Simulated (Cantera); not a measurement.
A Cantera script and what it prints.

```python
import numpy as np
import cantera as ct

gas_names = """
    C CF CF2 CF3 CF4 C2 C2F2 C2F4 C3 C4 C5 F F2
""".split()
cond_names = """
    C(gr)
""".split()


def load(file, names, dense=False):
    # The tables refer to 1 bar. Condensed volumes are neglected.
    table = {s.name: s for s in ct.Species.list_from_file(file)}
    out = []
    for n in names:
        d = dict(table[n].input_data)
        d["thermo"] = dict(d["thermo"], **{"reference-pressure": 1e5})
        if dense:
            d["equation-of-state"] = {"model": "constant-volume", "density": "1e6 g/cm^3"}
        out.append(ct.Species.from_dict(d))
    return out


gas = ct.Solution(thermo="ideal-gas", species=load("nasa_gas.yaml", gas_names))
cond = {s.name: ct.Solution(thermo="fixed-stoichiometry", species=[s], name=s.name)
        for s in load("nasa_condensed.yaml", cond_names, dense=True)}
atoms = {
    'C2F6': {'C': 2, 'F': 6},
    'F2': {'F': 2},
}
top_T = {'C(gr)': 4500}  # K; cautious upper limits of use, not melting points


def equilibrate(T, P, feed):
    n = {}
    for name, mol in feed.items():
        for a, k in atoms[name].items():
            n[a] = n.get(a, 0.0) + k * mol
    gas.TPX = T, P, n
    mass = sum(n.values()) * gas.mean_molecular_weight
    gas.equilibrate("TP")
    valid = [c for c in cond.values() if c.min_temp <= T <= top_T.get(c.name, c.max_temp)]
    mix = ct.Mixture([(gas, mass / gas.mean_molecular_weight)] + [(c, 0.0) for c in valid])
    mix.T, mix.P = T, P
    mix.equilibrate("TP", solver="vcs", rtol=1e-11, max_steps=5000)
    return mix


results = []
feed = {'C2F6': 1, 'F2': 0.8}  # mol
P = 2100  # Pa
for T in [950, 1150, 1350, 1550, 1750, 1950, 2150, 2350, 2550, 2750, 2950, 3150, 3350]:
    mix = equilibrate(T, P, feed)
    results.append((T, P, feed, dict(zip(mix.species_names, mix.species_moles))))
    x = sorted(zip(gas.X, gas.species_names), reverse=True)
    print(f"T = {T:g} K  P = {P:g} Pa  gas = {mix.phase_moles(0):.4g} mol")
    print("   x: " + "  ".join(f"{s} {v:.3e}" for v, s in x if v > 1e-05))
    print("   condensed (mol): " + ("  ".join(f"{mix.phase(i).name} {mix.phase_moles(i):.4g}"
          for i in range(1, mix.n_phases) if mix.phase_moles(i) > 1e-12) or "none"))
```

Output:

```
T = 950 K  P = 2100 Pa  gas = 1.9 mol
   x: CF4 1.000e+00
   condensed (mol): C(gr) 0.1
T = 1150 K  P = 2100 Pa  gas = 1.9 mol
   x: CF4 1.000e+00
   condensed (mol): C(gr) 0.1
T = 1350 K  P = 2100 Pa  gas = 1.9 mol
   x: CF4 1.000e+00  CF2 2.436e-05  CF3 1.090e-05
   condensed (mol): C(gr) 0.09997
T = 1550 K  P = 2100 Pa  gas = 1.901 mol
   x: CF4 9.992e-01  CF2 6.068e-04  CF3 1.480e-04  F 8.108e-05
   condensed (mol): C(gr) 0.09939
T = 1750 K  P = 2100 Pa  gas = 1.909 mol
   x: CF4 9.904e-01  CF2 7.122e-03  F 1.342e-03  CF3 1.093e-03
   condensed (mol): C(gr) 0.09332
T = 1950 K  P = 2100 Pa  gas = 1.969 mol
   x: CF4 9.339e-01  CF2 4.861e-02  F 1.235e-02  CF3 5.122e-03  CF 4.447e-05
   condensed (mol): C(gr) 0.05564
T = 2150 K  P = 2100 Pa  gas = 2.204 mol
   x: CF4 7.643e-01  CF2 1.303e-01  F 9.260e-02  CF3 1.250e-02  CF 3.194e-04
   condensed (mol): none
T = 2350 K  P = 2100 Pa  gas = 3.29 mol
   x: F 3.922e-01  CF4 3.431e-01  CF2 2.456e-01  CF3 1.741e-02  CF 1.716e-03
   condensed (mol): none
T = 2550 K  P = 2100 Pa  gas = 5.297 mol
   x: F 6.225e-01  CF2 3.270e-01  CF4 3.027e-02  CF 1.177e-02  CF3 8.462e-03  C2F2 2.037e-05
   condensed (mol): none
T = 2750 K  P = 2100 Pa  gas = 6.084 mol
   x: F 7.071e-01  CF2 2.422e-01  CF 4.624e-02  CF3 2.033e-03  CF4 1.299e-03  C3 8.034e-04  C 1.798e-04  C2 7.768e-05  C2F2 6.266e-05
   condensed (mol): C(gr) 0.2073
T = 2950 K  P = 2100 Pa  gas = 6.945 mol
   x: F 8.006e-01  CF2 1.045e-01  CF 8.333e-02  C3 8.637e-03  C 1.488e-03  C2 8.687e-04  CF3 3.368e-04  C5 1.355e-04  C2F2 5.076e-05  CF4 4.932e-05  C4 2.524e-05
   condensed (mol): C(gr) 0.4842
T = 3150 K  P = 2100 Pa  gas = 7.707 mol
   x: F 8.174e-01  CF 1.016e-01  C3 3.469e-02  CF2 3.351e-02  C 7.505e-03  C2 4.541e-03  C5 6.254e-04  C4 1.411e-04  CF3 4.294e-05  C2F2 2.255e-05
   condensed (mol): none
T = 3350 K  P = 2100 Pa  gas = 8.087 mol
   x: F 8.393e-01  CF 8.331e-02  C3 3.780e-02  C 2.138e-02  C2 9.133e-03  CF2 8.547e-03  C5 3.627e-04  C4 1.418e-04
   condensed (mol): none
```

Method: chemical equilibrium by Gibbs-energy minimisation in Cantera with the NASA 1993 tables (ideal gas, pure condensed phases). The feed counts by its element totals alone. Gases not in the tables: C2F6 and larger saturated fluorocarbons.
